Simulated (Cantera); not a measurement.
A closed system holds: 1 mol FeS, a varied amount of H2, held at 10.0 mbar.

These are equilibrium values from Cantera (NASA tables, ideal gas, pure condensed phases), not measurements of a reactor. Candidate condensed phases: Fe, FeS, FeS2, S; 8 gas species. Mutual solubility and eutectic melting of coexisting phases are not modelled. FeS: taken at fixed stoichiometry. Equilibrium is a limit: real reactors are often held back by kinetics, nucleation or transport.

Stable condensed phases, one row left out:

```
T in K \ n(H2) in mol
          260  350  430  520  610  690  780  860  950 1000 1100 1200
   2173     A    A    A    A    A    A    A    A    A    A    A    A
   2023     A    A    A    A    A    A    A    A    A    A    A    A
   1873     A    A    A    A    A    A    A    A    A    A    A    A
   1723     B    B    B    B    B    B    B    B    B    B    A    A
   1573     B    B    B    B    B    B    B    B    B    B    B    B
   1423     B    B    B    B    B    B    B    B    B    B    B    B
   1273     B    B    B    B    B    B    B    B    B    B    B    B
   1123     C    C    B    B    B    B    B    B    B    B    B    B
    973     C    C    C    C    C    C    C    C    C    C    C    B
    673     C    C    C    C    C    C    C    C    C    C    C    C
```

A: gas only; B: Fe; C: Fe + FeS.

Task: Give the row for 823 K.

Result: 260: Fe + FeS; 350: Fe + FeS; 430: Fe + FeS; 520: Fe + FeS; 610: Fe + FeS; 690: Fe + FeS; 780: Fe + FeS; 860: Fe + FeS; 950: Fe + FeS; 1000: Fe + FeS; 1100: Fe + FeS; 1200: Fe + FeS.
